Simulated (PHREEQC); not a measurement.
PHREEQC input (ion-association model, wateq4f.dat):

```
SOLUTION 1
  temp 40
  units mol/kgw
  pH 7 charge
  Cl 0.169
  Li 0.12
  S(6) 0.00077
  Ni 0.00077
END
```

Output (species under 1e-12 mol/kgw left out):

```
Initial solution 1.

-----------------------------Solution composition------------------------------

	Elements           Molality       Moles

	Cl                1.690e-01   1.690e-01
	Li                1.200e-01   1.200e-01
	Ni                7.700e-04   7.700e-04
	S(6)              7.700e-04   7.700e-04

----------------------------Description of solution----------------------------

                                       pH  =   1.411      Charge balance
                                       pe  =   4.000
                        Activity of water  =   0.994
                 Ionic strength (mol/kgw)  =   1.707e-01
                       Mass of water (kg)  =   1.000e+00
                 Total alkalinity (eq/kg)  =  -4.900e-02
                       Temperature (°C)  =  40.00
                  Electrical balance (eq)  =  -4.071e-17
 Percent error, 100*(Cat-|An|)/(Cat+|An|)  =  -0.00
                               Iterations  =   9
                                  Total H  = 1.110614e+02
                                  Total O  = 5.550930e+01

----------------------------Distribution of species----------------------------

                                               Log       Log       Log    mole V
   Species          Molality    Activity  Molality  Activity     Gamma  cm³/mol

   H+              4.850e-02   3.878e-02    -1.314    -1.411    -0.097      0.00
   OH-             1.029e-12   7.341e-13   -11.988   -12.134    -0.146     (0)
   H2O             5.551e+01   9.942e-01     1.744    -0.003     0.000     18.16
Cl            1.690e-01
   Cl-             1.689e-01   1.212e-01    -0.772    -0.916    -0.144     (0)
   NiCl+           8.356e-05   6.246e-05    -4.078    -4.204    -0.126     (0)
   NiCl2           2.643e-05   2.749e-05    -4.578    -4.561     0.017     (0)
Li            1.200e-01
   Li+             1.200e-01   9.122e-02    -0.921    -1.040    -0.119     (0)
   LiSO4-          3.695e-05   2.748e-05    -4.432    -4.561    -0.129     (0)
Ni            7.700e-04
   Ni+2            6.570e-04   2.051e-04    -3.182    -3.688    -0.506     (0)
   NiCl+           8.356e-05   6.246e-05    -4.078    -4.204    -0.126     (0)
   NiCl2           2.643e-05   2.749e-05    -4.578    -4.561     0.017     (0)
   NiSO4           3.001e-06   3.121e-06    -5.523    -5.506     0.017     (0)
   Ni(SO4)2-2      3.277e-11   1.023e-11   -10.485   -10.990    -0.506     (0)
   NiOH+           2.650e-12   1.981e-12   -11.577   -11.703    -0.126     (0)
S(6)          7.700e-04
   HSO4-           5.008e-04   3.678e-04    -3.300    -3.434    -0.134     (0)
   SO4-2           2.292e-04   6.902e-05    -3.640    -4.161    -0.521     (0)
   LiSO4-          3.695e-05   2.748e-05    -4.432    -4.561    -0.129     (0)
   NiSO4           3.001e-06   3.121e-06    -5.523    -5.506     0.017     (0)
   Ni(SO4)2-2      3.277e-11   1.023e-11   -10.485   -10.990    -0.506     (0)

------------------------------Saturation indices-------------------------------

  Phase               SI** log IAP   log K(313 K,   1 atm)

  Bunsenite       -12.48     -0.87   11.61  NiO
  H2(g)           -10.82    -14.03   -3.21  H2
  H2O(g)           -1.14     -0.00    1.14  H2O
  Morenosite       -5.61     -7.87   -2.26  NiSO4:7H2O
  Ni(OH)2         -12.74     -0.87   11.87  Ni(OH)2
  Ni4(OH)6SO4     -42.46    -10.46   32.00  Ni4(OH)6SO4
  O2(g)           -56.72    -59.71   -2.98  O2
  Retgersite       -5.86     -7.86   -2.00  NiSO4:6H2O

**For a gas, SI = log10(fugacity). Fugacity = pressure * phi / 1 atm.
  For ideal gases, phi = 1.
```

Precipitation was switched off in this run. Away from 25 °C the constants follow the database's enthalpies or fits; those with neither stay at their 25 °C values. Rows of some solids may be left out of the saturation table. The pe isn't typed and stays at its default of 4, so the indices of metals, sulfur and redox gases mean little. Solids whose constants lack an enthalpy keep their 25 °C log K in the table.
